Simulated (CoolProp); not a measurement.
A single-stage vapour-compression cycle with the fluid: evaporating at 310.15 K (dew point), condensing at 365.15 K (bubble point), superheat 5 K, subcooling 5 K, compressor efficiency 0.7, no pressure losses. The same conditions are run with several fluids, on thermodynamics alone (safety and materials aside).

The numbers come from the reference Helmholtz-energy equation of state of each fluid (R1234ze(Z): Akasaka 2019; ethanol: Schroeder 2014; R365MFC: Lemmon 2016; methanol: de Reuck 1993; n-perfluorohexane: Gao 2022; dimethyl carbonate: Zhou 2011) in CoolProp.

**Question.** Rank R1234ze(Z), ethanol, R365MFC, methanol, n-perfluorohexane, dimethyl carbonate by cooling COP, highest first.

**Answer.** ethanol (3.49), dimethyl carbonate (3.45), methanol (3.43), R1234ze(Z) (3.05), R365MFC (3.02), n-perfluorohexane (2.31)

```csv
fluid,pressure ratio,discharge temperature (K),refrigerating effect (kJ/kg),volumetric capacity (kJ/m³)
R1234ze(Z),4.29,378.2,133,1680
ethanol,11.1,448.2,776,210
R365MFC,5.34,365.2,122,647
methanol,8.86,494.0,1030,395
n-perfluorohexane,5.95,365.1,38.8,252
dimethyl carbonate,8.23,387.9,323,146
```

The compression ends wet for: R365MFC; n-perfluorohexane.
